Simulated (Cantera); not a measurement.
A Cantera script and what it prints.

```python
import numpy as np
import cantera as ct

gas_names = """
    SF6 Ca
""".split()
cond_names = """
    S(cr1) S(cr2) S(L) CaF2(a) CaF2(b) CaF2(L)
""".split()


# ... load() reads the species with a 1 bar reference pressure and builds the phases ...
species = {s.name: s for s in load("nasa_gas.yaml", gas_names) + load("nasa_condensed.yaml", cond_names)}
# Each term lists the table entries of one substance; the one whose range holds T is used.
reactions = {
    'SF6(g) + 3 Ca(g) = S + 3 CaF2':
        [(-1, ['SF6']), (-3, ['Ca']), (1, ['S(cr1)', 'S(cr2)', 'S(L)']), (3, ['CaF2(a)', 'CaF2(b)', 'CaF2(L)'])],
}


def pick(names, T):
    return next(species[n] for n in names if species[n].thermo.min_temp <= T <= species[n].thermo.max_temp)


results = []
for label, terms in reactions.items():
    print(label)
    print("     T/K   dH/kJ  dS/(J/K)   dG/kJ   log10 K")
    for T in [300, 798, 823, 848, 873, 898, 923, 948, 973, 998, 1023]:
        used = [(nu, pick(names, T)) for nu, names in terms]
        dH = sum(nu * s.thermo.h(T) for nu, s in used) / 1e6
        dS = sum(nu * s.thermo.s(T) for nu, s in used) / 1e3
        dG = dH - T * dS / 1e3
        logK = -dG * 1e6 / (ct.gas_constant * T * np.log(10))
        results.append((label, T, dH, dS, dG, logK, [s.name for _, s in used]))
        print(f"{T:8g} {dH:8.1f} {dS:8.1f} {dG:8.1f} {logK:8.2f}")
```

It prints:

```
SF6(g) + 3 Ca(g) = S + 3 CaF2
     T/K   dH/kJ  dS/(J/K)   dG/kJ   log10 K
     300  -2990.5   -518.0  -2835.1   493.62
     798  -2951.7   -440.3  -2600.4   170.21
     823  -2949.8   -437.9  -2589.4   164.34
     848  -2947.8   -435.5  -2578.5   158.82
     873  -2945.7   -433.1  -2567.6   153.63
     898  -2943.6   -430.7  -2556.8   148.72
     923  -2941.4   -428.3  -2546.1   144.08
     948  -2939.2   -425.9  -2535.4   139.70
     973  -2936.9   -423.6  -2524.8   135.54
     998  -2934.6   -421.3  -2514.2   131.59
    1023  -2932.4   -419.0  -2503.7   127.84
```

Standard-state values (1 bar) from the NASA 1993 polynomials, evaluated with Cantera. Condensed species are held in their standard states even where they would react or evaporate.
